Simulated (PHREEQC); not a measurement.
Predominance of Cu at 25 °C: total Cu 9e-06 mol/kgw, in an inert sodium salt; pH is set by adding NaOH or an inert acid, and the ionic strength runs from 0.0010 to 0.53 mol/kgw over the map. No CO2 enters from the air. The second axis is log10 of total C(4) in mol/kgw; Cu is present as Cu(2), under 0.21 atm of O2. Only these solids could form: Tenorite, Malachite.  Each point names the form that holds most of the Cu.

Model: ion-association model, wateq4f.dat, run in PHREEQC.

```
log total C(4) | pH from 1 to 13 in steps of 0.75
    -1 | 22222244536611111
  -1.5 | 22222224531111111
    -2 | 22222224331111111
  -2.5 | 22222222311111111
    -3 | 22222222111111111
  -3.5 | 22222222111111111
    -4 | 22222222111111111
  -4.5 | 22222222111111111
    -5 | 22222222111111111
  -5.5 | 22222222111111111
    -6 | 22222222111111111
  -6.5 | 22222222111111111
    -7 | 22222222111111111
```

Key: 1 = Tenorite (solid), 2 = Cu+2, 3 = Malachite (solid), 4 = CuHCO3+, 5 = CuCO3 (aq), 6 = Cu(CO3)2-2.

Phases and species missing from the database can't appear, and slow reactions may keep a real system off this map.
